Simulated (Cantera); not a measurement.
# (CH3)2SiCl2 + HCl + H2 (silicon carbide growth)

A closed system holds: 1 mol (CH3)2SiCl2, 2.2 mol HCl, a varied amount of H2, at 1330 Pa.

These are equilibrium values from Cantera (NASA tables, ideal gas, pure condensed phases), not measurements of a reactor. Candidate condensed phases: C, C6H6, C7H8, C8H18, Si, SiC; 109 gas species. The feed counts by its element totals alone. The tables' values for SiCl3 are old estimates. Equilibrium is a limit: real reactors are often held back by kinetics, nucleation or transport.

Task: Map the stable condensed phases over T = 1150, 1250, 1350, 1450, 1550, 1650, 1750, 1850, 1950, 2050, 2150, 2250, 2350, 2450 K and n(H2) in mol = 62, 72, 83, 96, 110, 130, 150, 170, 200, 230, 270, 310, 360.

Result: 
```
T in K \ n(H2) in mol
          62  72  83  96 110 130 150 170 200 230 270 310 360
   2450    A   A   A   A   B   B   B   B   B   B   B   B   B
   2350    A   A   A   A   A   A   A   B   B   B   B   B   B
   2250    C   C   C   C   C   A   A   A   A   A   A   B   B
   2150    C   C   C   C   C   C   C   C   C   C   C   C   C
   2050    C   C   C   C   C   C   C   C   C   C   C   C   C
   1950    C   C   C   C   C   C   C   C   C   C   C   C   C
   1850    C   C   C   C   C   C   C   C   C   C   C   C   C
   1750    C   C   C   C   C   C   C   C   C   C   C   C   C
   1650    C   C   C   C   C   C   C   C   C   C   C   C   C
   1550    C   C   C   C   C   C   C   C   C   C   C   C   C
   1450    C   C   C   C   C   C   C   C   C   C   C   C   C
   1350    C   C   C   C   C   C   C   C   C   C   C   C   C
   1250    C   C   C   C   C   C   C   C   C   C   C   C   C
   1150    C   C   C   C   C   C   C   C   C   C   C   C   C
```
A: C; B: gas only; C: C + SiC.
